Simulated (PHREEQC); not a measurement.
Part of a PHREEQC output (ion-association model, wateq4f.dat) (species under 1e-09 mol/kgw left out):

```
Initial solution 1.

-----------------------------Solution composition------------------------------

	Elements           Molality       Moles

	Cl                1.700e-02   1.700e-02
	F                 4.200e-02   4.200e-02
	Na                6.000e-03   6.000e-03
	Pb                8.500e-03   8.500e-03
	S(6)              3.000e-03   3.000e-03

----------------------------Description of solution----------------------------

                                       pH  =   2.344      Charge balance
                                       pe  =   4.000
                        Activity of water  =   0.999
                 Ionic strength (mol/kgw)  =   3.027e-02
                       Mass of water (kg)  =   1.000e+00
                 Total alkalinity (eq/kg)  =  -4.200e-02
                       Temperature (°C)  =  34.00
                  Electrical balance (eq)  =  -8.018e-15
 Percent error, 100*(Cat-|An|)/(Cat+|An|)  =  -0.00
                               Iterations  =  10
                                  Total H  = 1.110544e+02
                                  Total O  = 5.551822e+01

----------------------------Distribution of species----------------------------

                                               Log       Log       Log    mole V
   Species          Molality    Activity  Molality  Activity     Gamma  cm³/mol

   H+              5.191e-03   4.527e-03    -2.285    -2.344    -0.059      0.00
   H2O             5.551e+01   9.987e-01     1.744    -0.001     0.000     18.12
Cl            1.700e-02
   Cl-             1.498e-02   1.262e-02    -1.824    -1.899    -0.075     (0)
   PbCl+           1.961e-03   1.661e-03    -2.708    -2.780    -0.072     (0)
   PbCl2           2.801e-05   2.821e-05    -4.553    -4.550     0.003     (0)
   PbCl3-          3.522e-07   2.984e-07    -6.453    -6.525    -0.072     (0)
   PbCl4-2         3.743e-09   1.927e-09    -8.427    -8.715    -0.288     (0)
F             4.200e-02
   HF              3.188e-02   3.211e-02    -1.496    -1.493     0.003     (0)
   F-              4.766e-03   4.010e-03    -2.322    -2.397    -0.075     (0)
   H2F2            1.918e-03   1.931e-03    -2.717    -2.714     0.003     (0)
   HF2-            6.235e-04   5.245e-04    -3.205    -3.280    -0.075     (0)
   PbF+            2.241e-04   1.898e-04    -3.650    -3.722    -0.072     (0)
   PbF2            1.543e-05   1.554e-05    -4.812    -4.809     0.003     (0)
   NaF             1.161e-05   1.169e-05    -4.935    -4.932     0.003     (0)
   PbF3-           5.329e-07   4.514e-07    -6.273    -6.345    -0.072     (0)
   PbF4-2          1.683e-09   8.663e-10    -8.774    -9.062    -0.288     (0)
Na            6.000e-03
   Na+             5.965e-03   5.065e-03    -2.224    -2.295    -0.071     (0)
   NaSO4-          2.307e-05   1.969e-05    -4.637    -4.706    -0.069     (0)
   NaF             1.161e-05   1.169e-05    -4.935    -4.932     0.003     (0)
Pb            8.500e-03
   Pb+2            5.172e-03   2.662e-03    -2.286    -2.575    -0.288     (0)
   PbCl+           1.961e-03   1.661e-03    -2.708    -2.780    -0.072     (0)
   PbSO4           1.091e-03   1.099e-03    -2.962    -2.959     0.003     (0)
   PbF+            2.241e-04   1.898e-04    -3.650    -3.722    -0.072     (0)
   PbCl2           2.801e-05   2.821e-05    -4.553    -4.550     0.003     (0)
   PbF2            1.543e-05   1.554e-05    -4.812    -4.809     0.003     (0)
   Pb(SO4)2-2      8.218e-06   4.230e-06    -5.085    -5.374    -0.288     (0)
   PbF3-           5.329e-07   4.514e-07    -6.273    -6.345    -0.072     (0)
   PbCl3-          3.522e-07   2.984e-07    -6.453    -6.525    -0.072     (0)
   PbOH+           1.352e-08   1.145e-08    -7.869    -7.941    -0.072     (0)
   PbCl4-2         3.743e-09   1.927e-09    -8.427    -8.715    -0.288     (0)
   Pb2OH+3         3.041e-09   6.826e-10    -8.517    -9.166    -0.649     (0)
   PbF4-2          1.683e-09   8.663e-10    -8.774    -9.062    -0.288     (0)
S(6)          3.000e-03
   SO4-2           1.403e-03   7.338e-04    -2.853    -3.134    -0.281     (0)
   PbSO4           1.091e-03   1.099e-03    -2.962    -2.959     0.003     (0)
   HSO4-           4.668e-04   3.958e-04    -3.331    -3.403    -0.072     (0)
   NaSO4-          2.307e-05   1.969e-05    -4.637    -4.706    -0.069     (0)
   Pb(SO4)2-2      8.218e-06   4.230e-06    -5.085    -5.374    -0.288     (0)

------------------------------Saturation indices-------------------------------

  Phase               SI** log IAP   log K(307 K,   1 atm)

  Anglesite         2.03     -5.71   -7.74  PbSO4
  Cotunnite        -1.72     -6.37   -4.65  PbCl2
  H2(g)           -12.69    -15.88   -3.19  H2
  H2O(g)           -1.28     -0.00    1.28  H2O
  Halite           -5.80     -4.19    1.60  NaCl
  Larnakite        -3.18     -3.60   -0.42  PbO:PbSO4
  Litharge        -10.26      2.11   12.37  PbO
  Massicot        -10.44      2.11   12.55  PbO
  Matlockite        2.39     -6.87   -9.26  PbClF
  Minium          -52.46     19.03   71.48  Pb3O4
  Mirabilite       -7.02     -7.73   -0.71  Na2SO4:10H2O
  O2(g)           -54.86    -57.81   -2.95  O2
  Pb(OH)2          -5.74      2.11    7.85  Pb(OH)2
  Pb2O(OH)2       -21.97      4.23   26.20  PbO:Pb(OH)2
  Pb2O3           -44.13     16.91   61.04  Pb2O3
  Pb3O2SO4        -11.44     -1.48    9.95  PbSO4:2PbO
  Pb4(OH)6SO4     -20.47      0.63   21.10  Pb4(OH)6SO4
  Pb4O3SO4        -20.72      0.63   21.35  PbSO4:3PbO
  PbF2              0.09     -7.37   -7.46  PbF2
  PbMetal         -14.85    -10.57    4.28  Pb
  PbO:0.3H2O      -10.87      2.11   12.98  PbO:0.33H2O
  Plattnerite     -32.98     14.80   47.78  PbO2
  Thenardite       -7.53     -7.73   -0.19  Na2SO4

**For a gas, SI = log10(fugacity). Fugacity = pressure * phi / 1 atm.
  For ideal gases, phi = 1.
```

Q: What share of the S does its main species hold, and what mean charge does dissolved S carry?

A: SO4-2 holds 47 % of the S; over all its species the charge per S is -1.10.

Precipitation was switched off in this run. The solution is supersaturated, for example in Matlockite, Anglesite, so a real one may precipitate; this is no full list. Complexes and solids missing from the database can't appear. wateq4f.dat counts part of the HF as a dimer, H2F2, which phreeqc.dat doesn't know; its constant is uncertain. Rows of some solids may be left out of the saturation table. The pe isn't typed and stays at its default of 4, so the indices of metals, sulfur and redox gases mean little. Solids whose constants lack an enthalpy keep their 25 °C log K in the table.
